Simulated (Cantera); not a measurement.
**Gas activation for diamond growth**

A perfectly stirred reactor is fed with 2.95 % CH4, 95.2 % H2, 1.43 % CO2, 0.381 % N2, at 0.0530 bar; it is held at 2000 K, and followed from long to short residence time.

Detailed kinetics in Cantera: GRI-Mech 3.0 (53 species, 325 reactions). GRI-Mech 3.0 stops at C3 and has no aromatics, soot or wall deposition, so with more carbon than oxygen in the feed, carbon stays in small species such as C2H2 where larger ones or solid carbon would form.

```
τ (s)     x CH4   x H2     x CO2    x HCO      x O2
------  -------  -----  --------  -------  --------
0.76    0.00203  0.951   6.87e-5  4.86e-9  5.99e-11
0.36    0.00295  0.949  0.000119  6.30e-9  9.79e-11
0.17    0.00433  0.948  0.000221  8.43e-9  1.29e-10
0.079   0.00643  0.946  0.000448  1.12e-8  1.42e-10
0.037   0.00944  0.945  0.000946  1.44e-8  1.32e-10
0.017    0.0136  0.944   0.00204  1.78e-8  1.04e-10
0.0082   0.0182  0.944   0.00397  2.05e-8  6.71e-11
0.0039   0.0229  0.945   0.00704  2.06e-8  3.00e-11
```
x: mole fraction; the columns are a selection and need not sum to one.
